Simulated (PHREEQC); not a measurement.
PHREEQC input (ion-association model, wateq4f.dat):

```
SOLUTION_MASTER_SPECIES
  Tma  Tma+  0  Tma  74.145  # tetramethylammonium, taken as a free cation
SOLUTION_SPECIES
  Tma+ = Tma+
    -log_k 0
    -gamma 4.0 0
SOLUTION 1
  temp 25
  units mol/kgw
  pH 7 charge
  F 0.001724
  Tma 0.00099
  Si 1.4e-05
  N(-3) 2.8e-05
  S(6) 0.00013
END
```

Output (species under 1e-08 mol/kgw left out):

```
Initial solution 1.

-----------------------------Solution composition------------------------------

	Elements           Molality       Moles

	F                 1.724e-03   1.724e-03
	N(-3)             2.800e-05   2.800e-05
	S(6)              1.300e-04   1.300e-04
	Si                1.400e-05   1.400e-05
	Tma               9.900e-04   9.900e-04

----------------------------Description of solution----------------------------

                                       pH  =   3.446      Charge balance
                                       pe  =   4.000
                        Activity of water  =   1.000
                 Ionic strength (mol/kgw)  =   1.518e-03
                       Mass of water (kg)  =   1.000e+00
                 Total alkalinity (eq/kg)  =  -9.660e-04
                       Temperature (°C)  =  25.00
                  Electrical balance (eq)  =   0.000e+00
 Percent error, 100*(Cat-|An|)/(Cat+|An|)  =   0.00
                               Iterations  =  11
                                  Total H  = 1.110136e+02
                                  Total O  = 5.550679e+01

----------------------------Distribution of species----------------------------

                                               Log       Log       Log    mole V
   Species          Molality    Activity  Molality  Activity     Gamma  cm³/mol

   H+              3.734e-04   3.584e-04    -3.428    -3.446    -0.018      0.00
   H2O             5.551e+01   9.999e-01     1.744    -0.000     0.000     18.07
F             1.724e-03
   F-              1.131e-03   1.083e-03    -2.946    -2.965    -0.019     (0)
   HF              5.819e-04   5.821e-04    -3.235    -3.235     0.000     (0)
   HF2-            2.527e-06   2.419e-06    -5.597    -5.616    -0.019     (0)
   H2F2            8.827e-07   8.830e-07    -6.054    -6.054     0.000     (0)
   SiF6-2          6.396e-07   5.385e-07    -6.194    -6.269    -0.075     (0)
N(-3)         2.800e-05
   NH4+            2.796e-05   2.677e-05    -4.553    -4.572    -0.019     (0)
   NH4SO4-         3.822e-08   3.661e-08    -7.418    -7.436    -0.019     (0)
S(6)          1.300e-04
   SO4-2           1.261e-04   1.062e-04    -3.899    -3.974    -0.075     (0)
   HSO4-           3.862e-06   3.699e-06    -5.413    -5.432    -0.019     (0)
   NH4SO4-         3.822e-08   3.661e-08    -7.418    -7.436    -0.019     (0)
Si            1.400e-05
   H4SiO4          1.336e-05   1.337e-05    -4.874    -4.874     0.000     (0)
   SiF6-2          6.396e-07   5.385e-07    -6.194    -6.269    -0.075     (0)
Tma           9.900e-04
   Tma+            9.900e-04   9.478e-04    -3.004    -3.023    -0.019     (0)

------------------------------Saturation indices-------------------------------

  Phase               SI** log IAP   log K(298 K,   1 atm)

  Chalcedony       -1.32     -4.87   -3.55  SiO2
  Cristobalite     -1.29     -4.87   -3.59  SiO2
  H2(g)           -14.89    -18.04   -3.15  H2
  H2O(g)           -1.51     -0.00    1.51  H2O
  NH3(g)          -12.14    -10.37    1.77  NH3
  O2(g)           -53.41    -56.30   -2.89  O2
  Quartz           -0.89     -4.87   -3.98  SiO2
  Silicagel        -1.86     -4.87   -3.02  SiO2
  SiO2(a)          -2.16     -4.87   -2.71  SiO2

**For a gas, SI = log10(fugacity). Fugacity = pressure * phi / 1 atm.
  For ideal gases, phi = 1.
```

No solid was allowed to form. (CH3)4N+ isn't in the database: it is added as a free cation with an ion size of 4 Å. SiF6-2 is the database's only silicon fluoride. Rows of some solids may be left out of the saturation table. The pe isn't typed and stays at its default of 4, so the indices of metals, sulfur and redox gases mean little.
